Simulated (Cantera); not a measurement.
Mixture: C2H4 : O2 : N2 = 1 : 5.66 : 21.3 (molar parts), equivalence ratio 0.53, at 0.940 bar, adiabatic and at constant pressure. Ignition delay is the time to a rise of 400 K.

Computed with Cantera and GRI-Mech 3.0 (53 species, 325 reactions). GRI-Mech 3.0 was tuned for natural gas; its chemistry of ethylene as a main component is partial and can be far from experiment.

What does this change do: pressure from 0.940 bar to 10.0 bar?


```csv
quantity,before,after
delay at 1175 K,0.556 ms,1.78 ms
delay at 1250 K,0.194 ms,0.304 ms
delay at 1325 K,0.107 ms,62.9 µs
delay at 1400 K,69.0 µs,18.1 µs
delay at 1475 K,48.6 µs,8.52 µs
delay at 1550 K,36.1 µs,5.17 µs
apparent activation energy between 1400 and 1550 K,78 kJ/mol,150 kJ/mol
```
